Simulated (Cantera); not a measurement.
A closed system holds: 1 mol CHF3, 1.7 mol F2, 2.4 mol H2, equilibrated at 2298 K and 100000 Pa.

These are equilibrium values from Cantera (NASA tables, ideal gas, pure condensed phases), not measurements of a reactor. Candidate condensed phases: C, C6H6, C7H8, C8H18; 95 gas species. Gases not in the tables: C2F6 and larger saturated fluorocarbons. Kinetics and transport are ignored.

Base state: HF 0.965, CF4 0.0170, CF2 0.0123, F 0.00484, CF3 0.000784, CF 8.00e-5, H 2.16e-5, CHF3 1.90e-5 (mole fractions); condensed: C(graphite).

Task: What changes in the equilibrium state with this change: pressure from 100000 Pa to 49000 Pa?

Result: 
```
species             before     after
----------------  --------  --------
HF                   0.965     0.961
CF2                 0.0123    0.0161
CF4                 0.0170    0.0142
F                  0.00484   0.00789
CF                 8.00e-5  0.000131
CHF3               1.90e-5   1.21e-5
H                  2.16e-5   2.69e-5
CF3               0.000784  0.000819
C(graphite), mol     0.819     0.811
```

Task: What changes in the equilibrium state with this change: temperature from 2298 K to 1900 K?

Result: 
```tsv
species	before	after
HF	0.965	0.974
CF4	0.0170	0.0247
CF2	0.0123	0.000732
CF	8.00e-5	4.53e-7
F	0.00484	0.000164
H	2.16e-5	1.00e-6
CF3	0.000784	8.88e-5
CHF3	1.90e-5	1.41e-5
C(graphite), mol	0.819	0.848
```

Task: What changes in the equilibrium state with this change: temperature from 2298 K to 1923.15 K?

Result: 
```
species             before     after
----------------  --------  --------
HF                   0.965     0.974
CF4                 0.0170    0.0246
CF2                 0.0123  0.000902
CF                 8.00e-5   6.53e-7
F                  0.00484  0.000209
H                  2.16e-5   1.23e-6
CF3               0.000784  0.000105
CHF3               1.90e-5   1.46e-5
C(graphite), mol     0.819     0.847
```
